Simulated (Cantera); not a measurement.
# Ignition delay

Mixture: C₂H₄ : O₂ : N₂ = 1 : 2.73 : 15.3 (molar parts), equivalence ratio 1.1, at 190000 Pa, adiabatic and at constant pressure. Ignition delay is the time to a rise of 400 K.

Model: GRI-Mech 3.0 (53 species, 325 reactions), integrated in Cantera. GRI-Mech 3.0 was tuned for natural gas; its chemistry of ethylene as a main component is partial and can be far from experiment.

```
T0 (K)  delay (ms)
------  ----------
1025           140
1100          12.0
1175          1.22
1250         0.190
1325        0.0688
1400        0.0386
1475        0.0255
1550        0.0184
1625        0.0140
```

```json
{
  "apparent activation energy between 1475 and 1625 K": "80 kJ/mol"
}
```
